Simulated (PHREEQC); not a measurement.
PHREEQC input (ion-association model, phreeqc.dat):

```
SOLUTION 1
  temp 45
  units mg/kgw
  pH 3.55
  pe 11.7
  Na 56.4
  K 167
  Ca 130
  Mg 76
  Cl 73.5 charge
  S(6) 862 as SO4
  N(5) 17.2 as NO3
  Al 1.6
END
```

Output (species under 1e-10 mol/kgw left out):

```
Initial solution 1.

-----------------------------Solution composition------------------------------

	Elements           Molality       Moles

	Al                5.930e-05   5.930e-05
	Ca                3.244e-03   3.244e-03
	Cl                1.917e-03   1.917e-03  Charge balance
	K                 4.271e-03   4.271e-03
	Mg                3.126e-03   3.126e-03
	N(5)              2.774e-04   2.774e-04
	Na                2.453e-03   2.453e-03
	S(6)              8.973e-03   8.973e-03

----------------------------Description of solution----------------------------

                                       pH  =   3.550
                                       pe  =  11.700
    Specific Conductance (µS/cm,  45°C)  = 2755
                        Density (g/cm³)  =   0.99144
                               Volume (L)  =   1.01002
                        Activity of water  =   1.000
                 Ionic strength (mol/kgw)  =   2.586e-02
                       Mass of water (kg)  =   1.000e+00
                 Total alkalinity (eq/kg)  =  -4.994e-04
                       Temperature (°C)  =  45.00
                  Electrical balance (eq)  =  -2.206e-10
 Percent error, 100*(Cat-|An|)/(Cat+|An|)  =  -0.00
                               Iterations  =   8
                                  Total H  = 1.110129e+02
                                  Total O  = 5.554294e+01

----------------------------Distribution of species----------------------------

                                               Log       Log       Log    mole V
   Species          Molality    Activity  Molality  Activity     Gamma  cm³/mol

   H+              3.217e-04   2.818e-04    -3.493    -3.550    -0.057      0.00
   OH-             1.688e-10   1.431e-10    -9.773    -9.844    -0.072     -3.60
   H2O             5.551e+01   9.996e-01     1.744    -0.000     0.000     18.19
Al            5.930e-05
   AlSO4+          4.435e-05   3.787e-05    -4.353    -4.422    -0.069     (0)
   Al+3            9.039e-06   2.746e-06    -5.044    -5.561    -0.517    -42.91
   Al(SO4)2-       5.234e-06   4.469e-06    -5.281    -5.350    -0.069     (0)
   AlOH+2          6.197e-07   3.372e-07    -6.208    -6.472    -0.264    -28.13
   Al(OH)2+        5.142e-08   4.416e-08    -7.289    -7.355    -0.066     (0)
   AlHSO4+2        2.244e-09   1.186e-09    -8.649    -8.926    -0.277     (0)
Ca            3.244e-03
   Ca+2            2.351e-03   1.279e-03    -2.629    -2.893    -0.264    -17.70
   CaSO4           8.899e-04   8.952e-04    -3.051    -3.048     0.003      8.08
   CaHSO4+         2.701e-06   2.303e-06    -5.569    -5.638    -0.069     (0)
Cl            1.917e-03
   Cl-             1.917e-03   1.628e-03    -2.717    -2.788    -0.071     18.42
K             4.271e-03
   K+              4.135e-03   3.508e-03    -2.384    -2.455    -0.071      9.62
   KSO4-           1.362e-04   1.169e-04    -3.866    -3.932    -0.066     34.49
Mg            3.126e-03
   Mg+2            1.825e-03   1.007e-03    -2.739    -2.997    -0.258    -22.14
   MgSO4           1.301e-03   1.309e-03    -2.886    -2.883     0.003      6.42
N(5)          2.774e-04
   NO3-            2.774e-04   2.343e-04    -3.557    -3.630    -0.073     31.06
Na            2.453e-03
   Na+             2.407e-03   2.059e-03    -2.619    -2.686    -0.068     -0.49
   NaSO4-          4.629e-05   3.976e-05    -4.335    -4.401    -0.066     13.90
S(6)          8.973e-03
   SO4-2           6.366e-03   3.421e-03    -2.196    -2.466    -0.270     16.55
   MgSO4           1.301e-03   1.309e-03    -2.886    -2.883     0.003      6.42
   CaSO4           8.899e-04   8.952e-04    -3.051    -3.048     0.003      8.08
   HSO4-           1.757e-04   1.498e-04    -3.755    -3.825    -0.069     41.30
   KSO4-           1.362e-04   1.169e-04    -3.866    -3.932    -0.066     34.49
   NaSO4-          4.629e-05   3.976e-05    -4.335    -4.401    -0.066     13.90
   AlSO4+          4.435e-05   3.787e-05    -4.353    -4.422    -0.069     (0)
   Al(SO4)2-       5.234e-06   4.469e-06    -5.281    -5.350    -0.069     (0)
   CaHSO4+         2.701e-06   2.303e-06    -5.569    -5.638    -0.069     (0)
   AlHSO4+2        2.244e-09   1.186e-09    -8.649    -8.926    -0.277     (0)

------------------------------Saturation indices-------------------------------

  Phase               SI** log IAP   log K(318 K,   1 atm)

  Al(OH)3(a)       -4.49      5.09    9.58  Al(OH)3
  Alunite           0.94     -2.77   -3.72  KAl3(SO4)2(OH)6
  Gibbsite         -1.97      5.09    7.06  Al(OH)3
  Gypsum           -0.75     -5.36   -4.61  CaSO4:2H2O
  H2(g)           -30.60    -33.73   -3.13  H2
  H2O(g)           -1.03     -0.00    1.03  H2O
  Halite           -7.06     -5.47    1.59  NaCl
  O2(g)           -15.86    -18.87   -3.01  O2
  Sylvite          -6.24     -5.24    0.99  KCl

**For a gas, SI = log10(fugacity). Fugacity = pressure * phi / 1 atm.
  For ideal gases, phi = 1.
```

Precipitation was switched off in this run. Away from 25 °C the constants follow the database's enthalpies or fits; those with neither stay at their 25 °C values. Rows of some solids may be left out of the saturation table. Solids whose constants lack an enthalpy keep their 25 °C log K in the table.
